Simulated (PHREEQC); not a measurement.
Dissolve 0.032 mol H2S, 0.024 mol NaOH and 0.29 mol FeCl2 per kg of water at 25 °C. Closed to the air; pH follows from the charge balance.

Computed with PHREEQC (ion-association model, wateq4f.dat).

Task: Give the saturation index SI = log(IAP/K) of Mackinawite (FeS), FeS(ppt) (FeS), Halite (NaCl), before anything precipitates. Which could form?

Result: Mackinawite +2.82; FeS(ppt) +2.09; Halite -3.83. Supersaturated: Mackinawite, FeS(ppt). (pH 4.21.)

The ionic strength is past about 0.7 mol/kgw, beyond the range of this activity model, so the values are rough.

A positive SI says that a solid can form, not how fast.
